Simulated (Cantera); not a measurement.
Feed: 1 mol SiC, 0.032 mol CO2, 10 mol N2, at 5.60e-6 bar.

Cantera equilibrium calculation (NASA polynomials, part measured and part estimated; ideal gas, pure solids and liquids). Candidate condensed phases: C, Si, SiC, SiO2, Si2N2O, Si3N4; 34 gas species. The tables' values for SiN are old estimates; treat these amounts as uncertain. The numbers say what is thermodynamically allowed, not how fast it happens.

x: gas mole fraction; n: condensed amount in mol.

| T (°C) | x N2 | x Si | x CO | x SiC2 | x SiO | x Si2C | n SiC(s) | n C(graphite) |
|---|---|---|---|---|---|---|---|---|
| 1077 | 0.994 | 2.50e-6 | 0.00477 | 3.06e-12 | 0.00159 | 1.02e-9 | 0.984 | 0 |
| 1177 | 0.994 | 4.71e-5 | 0.00479 | 2.55e-10 | 0.00157 | 4.77e-8 | 0.984 | 0 |
| 1277 | 0.993 | 0.000545 | 0.00504 | 1.32e-8 | ? | 1.21e-6 | 0.981 | 0 |
| 1377 | 0.991 | 0.00245 | 0.00599 | 8.04e-7 | ? | 1.08e-5 | 0.971 | 0 |
| 1477 | 0.988 | 0.00510 | 0.00630 | 5.51e-5 | ? | 4.12e-5 | 0.947 | 0.0201 |
| 1577 | 0.958 | 0.0346 | 0.00609 | 0.000671 | ? | 0.000476 | 0.620 | 0.329 |
| 1677 | 0.905 | 0.0859 | 0.00577 | 0.00280 | ? | 0.000843 | 0 | 0.896 |

Problem. Fill in the missing entries.

Solution. 
- 1277, x SiO: 0.00132
- 1377, x SiO: 0.000353
- 1477, x SiO: 3.02e-5
- 1577, x SiO: 3.89e-5
- 1677, x SiO: 2.12e-5
